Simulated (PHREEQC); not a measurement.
Predominance of Cd at 25 °C: total Cd 0.005 mol/kgw, Cl 0.002, in an inert sodium salt; pH is set by adding NaOH or an inert acid, and the ionic strength runs from 0.041 to 0.57 mol/kgw over the map. No CO2 enters from the air. The second axis is log10 of total C(4) in mol/kgw; Cd is present as Cd, under 0.21 atm of O2. Only these solids could form: Cd(OH)2, Otavite, CdOHCl.  Each point names the form that holds most of the Cd.

Model: ion-association model, wateq4f.dat, run in PHREEQC.

```
log total C(4) | pH from 4 to 13 in steps of 0.56
    -1 | 23333333333333111
 -1.33 | 23333333333333111
 -1.67 | 22333333333333111
    -2 | 22333333333333111
 -2.33 | 22333333333331111
 -2.67 | 22222222311111111
    -3 | 22222222111111111
 -3.33 | 22222222111111111
 -3.67 | 22222222111111111
    -4 | 22222222111111111
 -4.33 | 22222222111111111
 -4.67 | 22222222111111111
    -5 | 22222222111111111
```

Key: 1 = Cd(OH)2 (solid), 2 = Cd+2, 3 = Otavite (solid).

Phases and species missing from the database can't appear, and slow reactions may keep a real system off this map.
